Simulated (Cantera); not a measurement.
Source: NASA polynomial tables (part measured, part estimated), evaluated in Cantera. Values are per mole of reaction as written; species without (g) are pure solids or liquids, kept so even where they would boil at 1 bar. VO: taken at fixed stoichiometry.

2 VO + 3 H2O(g) ⇌ V2O5 + 6 H(g), with ΔH° = 1346.5 kJ and ΔS° = 174.7 J/K at 300 K.

How far is the shortcut ΔG° ≈ ΔH°(300 K) − T·ΔS°(300 K) from the full temperature-dependent value at 598, 698, 798, 898, 998, 1098, 1198 K?


```tsv
T (K)	shortcut (kJ)	full (kJ)	difference (kJ)	difference in log10 K	condensed phases
598	1242.1	1233.9	8.2	-0.71	VO(s), V2O5(s)
698	1224.6	1210.8	13.9	-1.04	VO(s), V2O5(s)
798	1207.2	1186.6	20.6	-1.35	VO(s), V2O5(s)
898	1189.7	1161.4	28.3	-1.64	VO(s), V2O5(s)
998	1172.2	1131.8	40.4	-2.12	VO(s), V2O5(l)
1098	1154.8	1098.4	56.4	-2.68	VO(s), V2O5(l)
1198	1137.3	1064.4	72.9	-3.18	VO(s), V2O5(l)
```
The shortcut ignores heat capacities and the phase changes listed.
